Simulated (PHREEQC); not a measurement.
Part of a PHREEQC output (Pitzer model, pitzer.dat) (species under 1e-09 mol/kgw left out):

```
Initial solution 1.

-----------------------------Solution composition------------------------------

	Elements           Molality       Moles

	C(4)              4.780e-01   4.780e-01
	Na                9.380e-01   9.380e-01

----------------------------Description of solution----------------------------

                                       pH  =  11.013      Charge balance
                                       pe  =   4.000
    Specific Conductance (µS/cm,  25°C)  = 50718
                        Density (g/cm³)  =   1.04607
                               Volume (L)  =   1.00404
                        Activity of water  =   0.982
                 Ionic strength (mol/kgw)  =   1.396e+00
                       Mass of water (kg)  =   1.000e+00
                 Total alkalinity (eq/kg)  =   9.380e-01
                       Total CO2 (mol/kg)  =   4.780e-01
                       Temperature (°C)  =  25.00
                  Electrical balance (eq)  =  -8.476e-10
 Percent error, 100*(Cat-|An|)/(Cat+|An|)  =  -0.00
                               Iterations  =  17
                         Gamma iterations  =   4
                      Osmotic coefficient  =   0.72687
                         Density of water  =   0.99704
                                  Total H  = 1.110336e+02
                                  Total O  = 5.694178e+01

----------------------------Distribution of species----------------------------

                                                    MacInnes  MacInnes
                                MacInnes       Log       Log       Log    mole V
   Species          Molality    Activity  Molality  Activity     Gamma  cm³/mol

   OH-             1.560e-03   1.023e-03    -2.807    -2.990    -0.183     -1.50
   H2O             5.551e+01   9.816e-01     1.744    -0.008     0.000     18.07
C(4)          4.780e-01
   CO3-2           4.584e-01   4.554e-02    -0.339    -1.342    -1.003      1.38
   HCO3-           1.956e-02   9.663e-03    -1.709    -2.015    -0.306     28.14
   CO2             1.790e-07   2.100e-07    -6.747    -6.678     0.069     34.43
Na            9.380e-01
   Na+             9.380e-01   4.973e-01    -0.028    -0.303    -0.276     -0.11

------------------------------Saturation indices-------------------------------

  Phase               SI** log IAP   log K(298 K,   1 atm)

  CO2(g)           -5.21     -6.68   -1.47  CO2
  H2O(g)           -1.51     -0.01    1.50  H2O
  Nahcolite        -1.92    -12.66  -10.74  NaHCO3
  Natron           -1.20     -2.03   -0.82  Na2CO3:10H2O
  Trona            -3.24    -14.62  -11.38  Na3H(CO3)2:2H2O

**For a gas, SI = log10(fugacity). Fugacity = pressure * phi / 1 atm.
  For ideal gases, phi = 1.
```

Q: What share of the C does its main species hold, and what mean charge does dissolved C carry?

A: CO3-2 holds 96 % of the C; over all its species the charge per C is -1.96.

No solid was allowed to form. In brines, pH and single-ion activities rest on the MacInnes convention. Rows of some solids may be left out of the saturation table. The pe isn't typed and stays at its default of 4, so the indices of metals, sulfur and redox gases mean little.
